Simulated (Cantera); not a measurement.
A closed system holds: 1 mol CuO, a varied amount of HF, at 40.5 Torr.

Method: chemical equilibrium by Gibbs-energy minimisation in Cantera with the NASA 1993 tables (ideal gas, pure condensed phases). Candidate condensed phases: Cu, CuF2, CuO, Cu(OH)2, Cu2O, H2O; 27 gas species. Each liquid is taken as pure. Mutual solubility and eutectic melting of coexisting phases are not modelled. Rates play no part.

Q: What condenses at these points (T in K, n(HF) in mol): (1273, 35); (1373, 27); (1273, 11); (1573, 30); (1073, 30); (973, 11); (1073, 8.2); (1773, 5.4)?

A: 
| T (K) | n(HF) in mol | condensed phases | Cu condensed (%) |
|---|---|---|---|
| 1273 | 35 | Cu2O | 84.2 |
| 1373 | 27 | Cu2O | 69.2 |
| 1273 | 11 | Cu2O | 94.9 |
| 1573 | 30 | gas only | 0.0 |
| 1073 | 30 | Cu2O | 98.0 |
| 973 | 11 | CuF2 + CuO + Cu2O | 99.9 |
| 1073 | 8.2 | CuO + Cu2O | 99.4 |
| 1773 | 5.4 | Cu + Cu2O | 26.4 |
